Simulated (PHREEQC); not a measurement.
Synthetic water in mg/kgw, 80 °C, pH 6.3:

| constituent | mg/kgw |
|---|---|
| Na | 1610 |
| K | 36.6 |
| Ca | 202 |
| Mg | 522 |
| Cl | 3170 |
| S(6) as SO4 | 487 |
| Alkalinity as HCO3 | 0.174 |

Valence states are taken as typed.

The numbers come from PHREEQC with the Pitzer model, pitzer.dat.

**Question.** Give the saturation index SI = log(IAP/K) of Epsomite (MgSO4:7H2O), Glauberite (Na2Ca(SO4)2), Halite (NaCl), Sylvite (KCl), Hexahydrite (MgSO4:6H2O), Magnesite (MgCO3), before anything precipitates. Which could form?

**Answer.** Epsomite -3.69; Glauberite -5.32; Halite -4.08; Sylvite -5.62; Hexahydrite -3.54; Magnesite -3.95. All of them are undersaturated. (pH 6.30.)

Away from 25 °C the constants follow the database's enthalpies or fits; those with neither stay at their 25 °C values.

A positive SI says that a solid can form, not how fast.
